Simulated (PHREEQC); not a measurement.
Part of a PHREEQC output (ion-association model, wateq4f.dat) (species under 1e-09 mol/kgw left out):

```
Initial solution 1.

-----------------------------Solution composition------------------------------

	Elements           Molality       Moles

	As(3)             1.200e-02   1.200e-02
	C(4)              2.000e-01   2.000e-01
	Na                2.120e-01   2.120e-01
	S(-2)             5.300e-04   5.300e-04

----------------------------Description of solution----------------------------

                                       pH  =   8.148      Charge balance
                                       pe  =   4.000
                        Activity of water  =   0.993
                 Ionic strength (mol/kgw)  =   1.978e-01
                       Mass of water (kg)  =   1.000e+00
                 Total alkalinity (eq/kg)  =   2.120e-01
                       Total CO2 (mol/kg)  =   2.000e-01
                       Temperature (°C)  =  39.00
                  Electrical balance (eq)  =  -9.643e-18
 Percent error, 100*(Cat-|An|)/(Cat+|An|)  =  -0.00
                               Iterations  =  11
                                  Total H  = 1.112329e+02
                                  Total O  = 5.613990e+01

----------------------------Distribution of species----------------------------

                                               Log       Log       Log    mole V
   Species          Molality    Activity  Molality  Activity     Gamma  cm³/mol

   OH-             5.332e-06   3.744e-06    -5.273    -5.427    -0.154     (0)
   H+              8.962e-09   7.117e-09    -8.048    -8.148    -0.100      0.00
   H2O             5.551e+01   9.931e-01     1.744    -0.003     0.000     18.15
As(3)         1.200e-02
   H3AsO3          9.533e-03   9.977e-03    -2.021    -2.001     0.020     (0)
   H2AsO3-         2.203e-03   1.633e-03    -2.657    -2.787    -0.130     (0)
   AsS(OH)(HS)-    2.638e-04   1.938e-04    -3.579    -3.713    -0.134     (0)
   HAsO3-2         2.699e-09   8.150e-10    -8.569    -9.089    -0.520     (0)
C(4)          2.000e-01
   HCO3-           1.768e-01   1.312e-01    -0.753    -0.882    -0.130     (0)
   NaHCO3          1.011e-02   1.058e-02    -1.995    -1.976     0.020     (0)
   NaCO3-          7.713e-03   5.722e-03    -2.113    -2.242    -0.130     (0)
   CO3-2           3.603e-03   1.092e-03    -2.443    -2.962    -0.519     (0)
   CO2             1.790e-03   1.874e-03    -2.747    -2.727     0.020     (0)
Na            2.120e-01
   Na+             1.942e-01   1.434e-01    -0.712    -0.843    -0.132     (0)
   NaHCO3          1.011e-02   1.058e-02    -1.995    -1.976     0.020     (0)
   NaCO3-          7.713e-03   5.722e-03    -2.113    -2.242    -0.130     (0)
S(-2)         5.300e-04
   AsS(OH)(HS)-    2.638e-04   1.938e-04    -3.579    -3.713    -0.134     (0)
   HS-             2.236e-06   1.570e-06    -5.650    -5.804    -0.154     (0)
   H2S             6.471e-08   6.773e-08    -7.189    -7.169     0.020     (0)

------------------------------Saturation indices-------------------------------

  Phase               SI** log IAP   log K(312 K,   1 atm)

  Arsenolite       -2.85     -3.99   -1.14  As2O3
  As2S3(am)        -2.86    -45.84  -42.98  As2S3
  As_native       -26.81    -38.44  -11.63  As
  Claudetite       -2.88     -3.99   -1.12  As2O3
  CO2(g)           -1.11     -2.73   -1.62  CO2
  H2(g)           -24.30    -27.50   -3.21  H2
  H2O(g)           -1.17     -0.00    1.16  H2O
  H2S(g)           -6.02     -7.17   -1.15  H2S
  Nahcolite        -1.30     -1.73   -0.43  NaHCO3
  Natron           -3.89     -4.68   -0.79  Na2CO3:10H2O
  O2(g)           -30.08    -33.06   -2.98  O2
  Orpiment         -1.61    -45.84  -44.23  As2S3
  Realgar          -9.16    -28.09  -18.93  AsS
  Sulfur           12.59     -2.18  -14.77  S
  Thermonatrite    -4.68     -4.65    0.03  Na2CO3:H2O
  Trona            -4.99     -6.38   -1.39  NaHCO3:Na2CO3:2H2O

**For a gas, SI = log10(fugacity). Fugacity = pressure * phi / 1 atm.
  For ideal gases, phi = 1.
```

What share of the C does its main species hold, and what mean charge does dissolved C carry?

HCO3- holds 88 % of the C; over all its species the charge per C is -0.96.

This is a speciation only: nothing precipitates in the calculation. Constants without temperature data keep their 25 °C values here. The polysulfide entries of wateq4f.dat were taken out for this run. Rows of some solids may be left out of the saturation table. The pe isn't typed and stays at its default of 4, so the indices of metals, sulfur and redox gases mean little. Solids whose constants lack an enthalpy keep their 25 °C log K in the table.
